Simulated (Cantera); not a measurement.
Charge: 1 mol CHF₃, 1.5 mol HCl, 0.075 mol H₂, equilibrated at 2273.15 K and 1.00 Pa.

These are equilibrium values from Cantera (NASA tables, ideal gas, pure condensed phases), not measurements of a reactor. Equilibrium is a limit: real reactors are often held back by kinetics, nucleation or transport.

```json
[
 {"species": "F", "before": "0.112", "after": "0.585"},
 {"species": "HF", "before": "0.527", "after": "0.384"},
 {"species": "Cl", "before": "0.318", "after": "0.0128"},
 {"species": "H", "before": "0.0363", "after": "0.00507"},
 {"species": "HCl", "before": "0.00227", "after": "1.27e-5"},
 {"species": "H₂", "before": "0.000187", "after": "3.64e-6"},
 {"species": "CF₂", "before": "8.12e-5", "after": "0.00222"},
 {"species": "CF", "before": "0.00169", "after": "0.00882"},
 {"species": "C₂", "before": "8.95e-5", "after": "8.95e-5"},
 {"species": "C₃", "before": "0.00101", "after": "0.00101"},
 {"species": "C(graphite), mol", "before": "0.974", "after": "0.955"}
]
```
Gas species are given as mole fractions.

Question: Which change was made?
A. temperature from 2273.15 K to 1898.15 K
B. HCl from 1.5 to 0.017 mol
C. HCl from 1.5 to 0.039 mol
D. temperature from 2273.15 K to 2673.15 K

Answer: C, HCl from 1.5 to 0.039 mol
